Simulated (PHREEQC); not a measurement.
PHREEQC input (ion-association model, phreeqc.dat):

```
SOLUTION 1
  temp 20
  units mmol/kgw
  pH 7 charge
  S(-2) 0.43
END
```

Output (species under 1e-08 mol/kgw left out):

```
Initial solution 1.

-----------------------------Solution composition------------------------------

	Elements           Molality       Moles

	S(-2)             4.300e-04   4.300e-04

----------------------------Description of solution----------------------------

                                       pH  =   5.191      Charge balance
                                       pe  =   4.000
    Specific Conductance (µS/cm,  20°C)  = 2
                        Density (g/cm³)  =   0.99820
                               Volume (L)  =   1.00182
                        Activity of water  =   1.000
                 Ionic strength (mol/kgw)  =   6.453e-06
                       Mass of water (kg)  =   1.000e+00
                 Total alkalinity (eq/kg)  =  -3.271e-21
                       Temperature (°C)  =  20.00
                  Electrical balance (eq)  =   3.271e-21
 Percent error, 100*(Cat-|An|)/(Cat+|An|)  =   0.00
                               Iterations  =   7
                                  Total H  = 1.110133e+02
                                  Total O  = 5.550622e+01

----------------------------Distribution of species----------------------------

                                               Log       Log       Log    mole V
   Species          Molality    Activity  Molality  Activity     Gamma  cm³/mol

   H+              6.453e-06   6.434e-06    -5.190    -5.191    -0.001      0.00
   H2O             5.551e+01   1.000e+00     1.744    -0.000     0.000     18.05
S(-2)         4.300e-04
   H2S             4.235e-04   4.235e-04    -3.373    -3.373     0.000     37.14
   HS-             6.452e-06   6.433e-06    -5.190    -5.192    -0.001     20.32

------------------------------Saturation indices-------------------------------

  Phase               SI** log IAP   log K(293 K,   1 atm)

  H2(g)           -18.42    -21.51   -3.09  H2
  H2O(g)           -1.63     -0.00    1.63  H2O
  H2S(g)           -2.38    -10.38   -8.00  H2S
  O2(g)           -48.14    -51.00   -2.85  O2
  Sulfur           10.01     15.01    5.00  S

**For a gas, SI = log10(fugacity). Fugacity = pressure * phi / 1 atm.
  For ideal gases, phi = 1.
```

This is a speciation only: nothing precipitates in the calculation. Rows of some solids may be left out of the saturation table. The pe isn't typed and stays at its default of 4, so the indices of metals, sulfur and redox gases mean little.
